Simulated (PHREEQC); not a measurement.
Synthetic water in mg/L, 25 °C, pH 6.88, pe 10.2: Na 2320; K 110; Ca 46.6; Mg 12.3; Cl 3490; S(6) as SO4 21.7; Alkalinity as HCO3 164; Ba 2.75; N(5) as NO3 21.4.

Cl is adjusted to close the charge balance.
Valence states are taken as typed.

Model: ion-association model, phreeqc.dat, run in PHREEQC.

```json
{
  "ionic_strength": "0.110 mol/kgw",
  "specific_conductance": "11200 µS/cm",
  "density": "1.002 g/cm³"
}
```

```tsv
species	molality	activity	log γ
Cl-	0.104	0.0793	-0.119
Na+	0.101	0.0791	-0.108
K+	0.00283	0.00214	-0.121
HCO3-	0.00259	0.00203	-0.106
Ca+2	0.00115	0.000438	-0.419
CO2	0.000588	0.000603	0.011
Mg+2	0.000500	0.000199	-0.401
NO3-	0.000347	0.000259	-0.127
SO4-2	0.000184	6.66e-5	-0.442
NaHCO3	8.79e-5	9.01e-5	0.011
NaSO4-	3.37e-5	2.64e-5	-0.106
Ba+2	1.97e-5	6.95e-6	-0.454
CaHCO3+	1.43e-5	1.13e-5	-0.102
MgHCO3+	6.18e-6	4.71e-6	-0.118
CaSO4	5.05e-6	5.18e-6	0.011
MgSO4	3.02e-6	3.10e-6	0.011
```

Precipitation was switched off in this run. Examples of supersaturated solids here: Barite. Others may be too. Complexes and solids missing from the database can't appear.
